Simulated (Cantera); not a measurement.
## Adiabatic ignition

An adiabatic, constant-volume homogeneous reactor starts with C2H4 : O2 : N2 = 1 : 2.73 : 10.3 (molar parts), at 1025 K and 0.310 bar.

Computed with Cantera and GRI-Mech 3.0 (53 species, 325 reactions). GRI-Mech 3.0 was tuned for natural gas; its chemistry of ethylene as a main component is partial and can be far from experiment.

| t (s) | T (K) | P (bar) | x C2H4 | x O2 | x N2O | x H2O2 | x CH2 | x HCN | x CO2 |
|---|---|---|---|---|---|---|---|---|---|
| 2.00e-6 | 1025 | 0.310 | 0.0713 | 0.195 | <1e-12 | <1e-12 | <1e-12 | <1e-12 | <1e-12 |
| 7.29e-6 | 1025 | 0.310 | 0.0713 | 0.195 | <1e-12 | <1e-12 | <1e-12 | <1e-12 | <1e-12 |
| 2.65e-5 | 1025 | 0.310 | 0.0713 | 0.195 | <1e-12 | <1e-12 | <1e-12 | <1e-12 | <1e-12 |
| 9.67e-5 | 1025 | 0.310 | 0.0713 | 0.195 | <1e-12 | <1e-12 | <1e-12 | <1e-12 | <1e-12 |
| 0.000352 | 1025 | 0.310 | 0.0713 | 0.195 | <1e-12 | <1e-12 | <1e-12 | <1e-12 | <1e-12 |
| 0.00128 | 1025 | 0.310 | 0.0713 | 0.195 | <1e-12 | <1e-12 | <1e-12 | <1e-12 | <1e-12 |
| 0.00468 | 1025 | 0.310 | 0.0713 | 0.195 | <1e-12 | <1e-12 | <1e-12 | <1e-12 | <1e-12 |
| 0.0170 | 1025 | 0.310 | 0.0713 | 0.195 | <1e-12 | <1e-12 | <1e-12 | <1e-12 | <1e-12 |
| 0.0620 | 2809 | 0.908 | <1e-12 | 0.0175 | 4.99e-7 | 1.61e-7 | <1e-12 | 2.78e-9 | 0.0591 |
| 0.226 | 2809 | 0.908 | <1e-12 | 0.0175 | 4.99e-7 | 1.61e-7 | <1e-12 | 2.79e-9 | 0.0591 |
| 0.823 | 2809 | 0.908 | <1e-12 | 0.0175 | 4.99e-7 | 1.61e-7 | <1e-12 | 2.79e-9 | 0.0591 |
| 3.00 | 2809 | 0.908 | <1e-12 | 0.0175 | 4.99e-7 | 1.61e-7 | <1e-12 | 2.79e-9 | 0.0591 |
x: mole fraction; the columns are a selection and need not sum to one.

```json
{
  "time_of_steepest_temperature_rise": "54.7 ms",
  "temperature at 3.00 s": "2809 K",
  "equilibrium_temperature": "2809 K",
  "x(C2H4) at 3.00 s": "<1e-12 (gas-phase equilibrium <1e-12)",
  "x(O2) at 3.00 s": "0.0175 (gas-phase equilibrium 0.0175)",
  "x(N2O) at 3.00 s": "4.99e-7 (gas-phase equilibrium 4.99e-7)"
}
```
